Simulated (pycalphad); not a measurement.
## Effect of Mn content in Al-Mn-Si

CALPHAD calculation (pycalphad, COST 507 light-alloy database (1999)), 1 atm. The data set is of 1999 and partly superseded. Phase fractions are per mole of atoms.

```
alloy                     liquidus (K)  first solid  solidus (K)                             phases at 875 K
------------------------  ------------  -----------  -----------  ------------------------------------------
Al-8.82Mn-1.37Si (at.%)           1147  ALMNSI_BETA          927  FCC_A1 0.44, AL6MN 0.37, ALMNSI_ALPHA 0.19
Al-11.76Mn-1.37Si (at.%)    (withheld)  ALMNSI_BETA          927                                  (withheld)
Al-17.64Mn-1.37Si (at.%)          1231      AL11MN4          977    AL6MN 0.60, ALMNSI_BETA 0.35, AL4MN 0.05
Al-23.52Mn-1.37Si (at.%)          1277  AL8MN5_D810         1186  AL11MN4 0.36, ALMNSI_BETA 0.36, AL4MN 0.28
```

Question: Complete the blanks.

Answer: 
- Al-11.76Mn-1.37Si (at.%), liquidus (K): 1177
- Al-11.76Mn-1.37Si (at.%), phases at 875 K: AL6MN 0.58, FCC_A1 0.23, ALMNSI_ALPHA 0.19

Database names, with the compositions (at.%) that they take in these runs: ALMNSI_BETA: Al 72 Mn 23 Si 4; AL4MN: Al 80 Mn 20; AL6MN: Al 86 Mn 14; ALMNSI_ALPHA: Al 76-78 Mn 17 Si 4-7; AL11MN4: Al 73 Mn 27. FCC_A1 is fcc.
